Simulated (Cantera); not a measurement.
A Cantera script and what it prints.

```python
import numpy as np
import cantera as ct

gas_names = """
    O3
""".split()
cond_names = """
    Ti(a) Ti(b) Ti(L) Ti3O5(a) Ti3O5(b) Ti3O5(L)
""".split()


# ... load() reads the species with a 1 bar reference pressure and builds the phases ...
species = {s.name: s for s in load("nasa_gas.yaml", gas_names) + load("nasa_condensed.yaml", cond_names)}
# Each term lists the table entries of one substance; the one whose range holds T is used.
reactions = {
    '5 O3(g) + 9 Ti = 3 Ti3O5':
        [(-5, ['O3']), (-9, ['Ti(a)', 'Ti(b)', 'Ti(L)']), (3, ['Ti3O5(a)', 'Ti3O5(b)', 'Ti3O5(L)'])],
}


def pick(names, T):
    return next(species[n] for n in names if species[n].thermo.min_temp <= T <= species[n].thermo.max_temp)


results = []
for label, terms in reactions.items():
    print(label)
    print("     T/K   dH/kJ  dS/(J/K)   dG/kJ   log10 K")
    for T in [1998, 2098, 2198, 2298, 2398, 2498]:
        used = [(nu, pick(names, T)) for nu, names in terms]
        dH = sum(nu * s.thermo.h(T) for nu, s in used) / 1e6
        dS = sum(nu * s.thermo.s(T) for nu, s in used) / 1e3
        dG = dH - T * dS / 1e3
        logK = -dG * 1e6 / (ct.gas_constant * T * np.log(10))
        results.append((label, T, dH, dS, dG, logK, [s.name for _, s in used]))
        print(f"{T:8g} {dH:8.1f} {dS:8.1f} {dG:8.1f} {logK:8.2f}")
```

Result:

```
5 O3(g) + 9 Ti = 3 Ti3O5
     T/K   dH/kJ  dS/(J/K)   dG/kJ   log10 K
    1998  -8081.5   -953.8  -6175.8   161.45
    2098  -7564.6   -701.7  -6092.5   151.68
    2198  -7562.5   -700.7  -6022.4   143.12
    2298  -7561.5   -700.3  -5952.3   135.30
    2398  -7561.7   -700.3  -5882.3   128.13
    2498  -7563.1   -700.9  -5812.2   121.53
```

Cantera with NASA thermochemical tables; ideal gases at 1 bar, condensed phases pure. Condensed species are held in their standard states even where they would react or evaporate.
